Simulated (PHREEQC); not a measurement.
Part of a PHREEQC output (ion-association model, phreeqc.dat) (species under 1e-09 mol/kgw left out):

```
Initial solution 1.

-----------------------------Solution composition------------------------------

	Elements           Molality       Moles

	S(6)              5.700e-03   5.700e-03
	Zn                5.700e-03   5.700e-03

----------------------------Description of solution----------------------------

                                       pH  =   5.894      Charge balance
                                       pe  =   4.000
    Specific Conductance (µS/cm,  20°C)  = 834
                        Density (g/cm³)  =   0.99913
                               Volume (L)  =   1.00179
                        Activity of water  =   1.000
                 Ionic strength (mol/kgw)  =   1.681e-02
                       Mass of water (kg)  =   1.000e+00
                 Total alkalinity (eq/kg)  =   6.731e-15
                       Temperature (°C)  =  20.00
                  Electrical balance (eq)  =   1.251e-13
 Percent error, 100*(Cat-|An|)/(Cat+|An|)  =   0.00
                               Iterations  =   5
                                  Total H  = 1.110124e+02
                                  Total O  = 5.552902e+01

----------------------------Distribution of species----------------------------

                                               Log       Log       Log    mole V
   Species          Molality    Activity  Molality  Activity     Gamma  cm³/mol

   H+              1.423e-06   1.275e-06    -5.847    -5.894    -0.047      0.00
   OH-             6.121e-09   5.367e-09    -8.213    -8.270    -0.057     -4.22
   H2O             5.551e+01   9.998e-01     1.744    -0.000     0.000     18.05
S(6)          5.700e-03
   SO4-2           4.152e-03   2.519e-03    -2.382    -2.599    -0.217     14.15
   ZnSO4           1.444e-03   1.450e-03    -2.840    -2.839     0.002     22.58
   Zn(SO4)2-2      5.148e-05   3.088e-05    -4.288    -4.510    -0.222    -17.17
   HSO4-           3.190e-07   2.807e-07    -6.496    -6.552    -0.056     39.99
Zn            5.700e-03
   Zn+2            4.202e-03   2.553e-03    -2.377    -2.593    -0.216    -24.73
   ZnSO4           1.444e-03   1.450e-03    -2.840    -2.839     0.002     22.58
   Zn(SO4)2-2      5.148e-05   3.088e-05    -4.288    -4.510    -0.222    -17.17
   ZnOH+           1.696e-06   1.493e-06    -5.771    -5.826    -0.056     (0)
   Zn(OH)2         1.968e-08   1.976e-08    -7.706    -7.704     0.002     (0)

------------------------------Saturation indices-------------------------------

  Phase               SI** log IAP   log K(293 K,   1 atm)

  H2(g)           -19.83    -22.92   -3.09  H2
  H2O(g)           -1.63     -0.00    1.63  H2O
  O2(g)           -45.33    -48.19   -2.85  O2
  Zn(OH)2(e)       -2.30      9.20   11.50  Zn(OH)2

**For a gas, SI = log10(fugacity). Fugacity = pressure * phi / 1 atm.
  For ideal gases, phi = 1.
```

**Question.** What share of the Zn does its main species hold, and what mean charge does dissolved Zn carry?

**Answer.** Zn+2 holds 74 % of the Zn; over all its species the charge per Zn is 1.46.

No solid was allowed to form. Complexes and solids missing from the database can't appear. Rows of some solids may be left out of the saturation table. The pe isn't typed and stays at its default of 4, so the indices of metals, sulfur and redox gases mean little.
